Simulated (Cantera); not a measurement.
Cantera with NASA thermochemical tables; ideal gases at 1 bar, condensed phases pure. Values are per mole of reaction as written; species without (g) are pure solids or liquids, kept so even where they would boil at 1 bar. NbO: taken at fixed stoichiometry.

4 NbO2 + 2 NH3(g) → 3 H2O(g) + 4 NbO + N2O(g)

| T (K) | ΔH° (kJ) | ΔS° (J/K) | ΔG° (kJ) | log10 K | condensed phases |
|---|---|---|---|---|---|
| 300 | (withheld) | (withheld) | (withheld) | (withheld) | NbO2(s), NbO(s) |
| 1023 | (withheld) | (withheld) | (withheld) | (withheld) | NbO2(s), NbO(s) |
| 1223 | 890.5 | 301.5 | 521.8 | -22.29 | NbO2(s), NbO(s) |
| 1423 | 881.3 | 294.5 | 462.3 | -16.97 | NbO2(s), NbO(s) |
| 1623 | (withheld) | (withheld) | (withheld) | (withheld) | NbO2(s), NbO(s) |
| 1823 | 868.1 | 286.2 | 346.3 | -9.92 | NbO2(s), NbO(s) |
| 2023 | 863.9 | 284.0 | 289.3 | -7.47 | NbO2(s), NbO(s) |
| 2223 | 832.5 | 267.1 | 238.8 | -5.61 | NbO2(l), NbO(l) |
| 2423 | 822.1 | 262.6 | 185.9 | -4.01 | NbO2(l), NbO(l) |
| 2623 | (withheld) | (withheld) | (withheld) | (withheld) | NbO2(l), NbO(l) |
| 2823 | 801.8 | 254.8 | 82.4 | -1.53 | NbO2(l), NbO(l) |

Q: What belongs in the gaps?

A: 
- 300, ΔH° (kJ): 949.2
- 300, ΔS° (J/K): 367.1
- 300, ΔG° (kJ): 839.1
- 300, log10 K: -146.09
- 1023, ΔH° (kJ): 921.2
- 1023, ΔS° (J/K): 329.2
- 1023, ΔG° (kJ): 584.4
- 1023, log10 K: -29.84
- 1623, ΔH° (kJ): 873.9
- 1623, ΔS° (J/K): 289.6
- 1623, ΔG° (kJ): 403.9
- 1623, log10 K: -13.00
- 2623, ΔH° (kJ): 811.9
- 2623, ΔS° (J/K): 258.5
- 2623, ΔG° (kJ): 133.8
- 2623, log10 K: -2.66
